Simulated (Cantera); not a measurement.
Feed: 1 mol CH4, 1.8 mol CO2, 0.18 mol N2, equilibrated at 101000 Pa.

Method: chemical equilibrium by Gibbs-energy minimisation in Cantera with the NASA 1993 tables (ideal gas, pure condensed phases). Candidate condensed phases: C, C6H6, C7H8, C8H18, H2O; 136 gas species. Kinetics and transport are ignored.

Task: At 2277 °C, list the 4 most abundant gas species with their mole fractions, and the condensed phases.

Result: CO 0.520, H2 0.269, H2O 0.121, CO2 0.0369. Condensed: gas only.
